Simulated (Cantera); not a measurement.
A Cantera script and what it prints.

```python
import numpy as np
import cantera as ct

gas_names = """
    C2H2,acetylene H CHCL3 CCL4 HCL TiCL3 CH3CL CH2CL2
""".split()
cond_names = """
    TiCL4(L) TiC(s) TiC(L) Ti(a) Ti(b) Ti(L)
""".split()


# ... load() reads the species with a 1 bar reference pressure and builds the phases ...
species = {s.name: s for s in load("nasa_gas.yaml", gas_names) + load("nasa_condensed.yaml", cond_names)}
# Each term lists the table entries of one substance; the one whose range holds T is used.
reactions = {
    '6 TiCl4 + 7 C2H2(g) = 6 H(g) + 8 CHCl3(g) + 6 TiC':
        [(-6, ['TiCL4(L)']), (-7, ['C2H2,acetylene']), (6, ['H']), (8, ['CHCL3']), (6, ['TiC(s)', 'TiC(L)'])],
    '5 CCl4(g) + 2 TiC + 7 HCl(g) = 2 TiCl3(g) + 7 CHCl3(g)':
        [(-5, ['CCL4']), (-2, ['TiC(s)', 'TiC(L)']), (-7, ['HCL']), (2, ['TiCL3']), (7, ['CHCL3'])],
    '2 TiCl3(g) + 3 CH3Cl(g) = 3 HCl(g) + 2 Ti + 3 CH2Cl2(g)':
        [(-2, ['TiCL3']), (-3, ['CH3CL']), (3, ['HCL']), (2, ['Ti(a)', 'Ti(b)', 'Ti(L)']), (3, ['CH2CL2'])],
}


def pick(names, T):
    return next(species[n] for n in names if species[n].thermo.min_temp <= T <= species[n].thermo.max_temp)


results = []
for label, terms in reactions.items():
    print(label)
    print("     T/K   dH/kJ  dS/(J/K)   dG/kJ   log10 K")
    for T in [300, 423, 448, 473, 498, 523, 548]:
        used = [(nu, pick(names, T)) for nu, names in terms]
        dH = sum(nu * s.thermo.h(T) for nu, s in used) / 1e6
        dS = sum(nu * s.thermo.s(T) for nu, s in used) / 1e3
        dG = dH - T * dS / 1e3
        logK = -dG * 1e6 / (ct.gas_constant * T * np.log(10))
        results.append((label, T, dH, dS, dG, logK, [s.name for _, s in used]))
        print(f"{T:8g} {dH:8.1f} {dS:8.1f} {dG:8.1f} {logK:8.2f}")
```

It prints:

```
6 TiCl4 + 7 C2H2(g) = 6 H(g) + 8 CHCl3(g) + 6 TiC
     T/K   dH/kJ  dS/(J/K)   dG/kJ   log10 K
     300   2607.1    276.0   2524.3  -439.52
     423   2571.5    175.8   2497.1  -308.36
     448   2565.2    161.4   2492.9  -290.66
     473   2559.2    148.4   2489.1  -274.87
     498   2553.5    136.5   2485.5  -260.70
     523   2547.9    125.6   2482.2  -247.91
     548   2542.5    115.5   2479.2  -236.31
5 CCl4(g) + 2 TiC + 7 HCl(g) = 2 TiCl3(g) + 7 CHCl3(g)
     T/K   dH/kJ  dS/(J/K)   dG/kJ   log10 K
     300   -305.9   -204.4   -244.6    42.58
     423   -315.0   -230.0   -217.7    26.88
     448   -316.5   -233.5   -211.9    24.71
     473   -317.9   -236.5   -206.0    22.75
     498   -319.2   -239.3   -200.1    20.98
     523   -320.5   -241.7   -194.1    19.38
     548   -321.6   -243.8   -188.0    17.92
2 TiCl3(g) + 3 CH3Cl(g) = 3 HCl(g) + 2 Ti + 3 CH2Cl2(g)
     T/K   dH/kJ  dS/(J/K)   dG/kJ   log10 K
     300    761.5     97.0    732.4  -127.52
     423    763.9    103.7    720.0   -88.91
     448    764.3    104.6    717.4   -83.65
     473    764.6    105.4    714.8   -78.93
     498    765.0    106.1    712.1   -74.69
     523    765.3    106.8    709.5   -70.86
     548    765.7    107.4    706.8   -67.37
```

Cantera with NASA thermochemical tables; ideal gases at 1 bar, condensed phases pure. TiC: taken at fixed stoichiometry. Condensed species are held in their standard states even where they would react or evaporate.
